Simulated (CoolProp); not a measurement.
A single-stage vapour-compression cycle with the fluid: evaporating at 218.15 K (dew point), condensing at 250.15 K (bubble point), superheat 2 K, subcooling 5 K, compressor efficiency 0.75, no pressure losses. The same conditions are run with several fluids, on thermodynamics alone (safety and materials aside).

The numbers come from the reference Helmholtz-energy equation of state of each fluid (carbonyl sulfide: Lemmon 2006; CHF3 (R23): Penoncello 2003; hydrogen chloride: Thol 2018; isobutane: Bücker 2006; fluoroethane (R161): Wu 2012; R227EA: Lemmon 2016) in CoolProp.

```json
[
 {"fluid": "carbonyl sulfide", "cooling COP": "4.58", "pressure ratio": "3.81", "discharge temperature (K)": "315.2", "refrigerating effect (kJ/kg)": "281", "volumetric capacity (kJ/m³)": "761"},
 {"fluid": "CHF3 (R23)", "cooling COP": "4.39", "pressure ratio": "[?]", "discharge temperature (K)": "[?]", "refrigerating effect (kJ/kg)": "180", "volumetric capacity (kJ/m³)": "2960"},
 {"fluid": "hydrogen chloride", "cooling COP": "4.37", "pressure ratio": "3.13", "discharge temperature (K)": "325.6", "refrigerating effect (kJ/kg)": "363", "volumetric capacity (kJ/m³)": "3370"},
 {"fluid": "isobutane", "cooling COP": "4.74", "pressure ratio": "5.07", "discharge temperature (K)": "272.7", "refrigerating effect (kJ/kg)": "347", "volumetric capacity (kJ/m³)": "140"},
 {"fluid": "fluoroethane (R161)", "cooling COP": "4.65", "pressure ratio": "4.48", "discharge temperature (K)": "297.7", "refrigerating effect (kJ/kg)": "392", "volumetric capacity (kJ/m³)": "[?]"},
 {"fluid": "R227EA", "cooling COP": "4.63", "pressure ratio": "5.69", "discharge temperature (K)": "259.2", "refrigerating effect (kJ/kg)": "121", "volumetric capacity (kJ/m³)": "150"}
]
```

**Question.** Fill in the missing entries.

**Answer.** 
- CHF3 (R23), pressure ratio: 3.27
- CHF3 (R23), discharge temperature (K): 288.2
- fluoroethane (R161), volumetric capacity (kJ/m³): 442
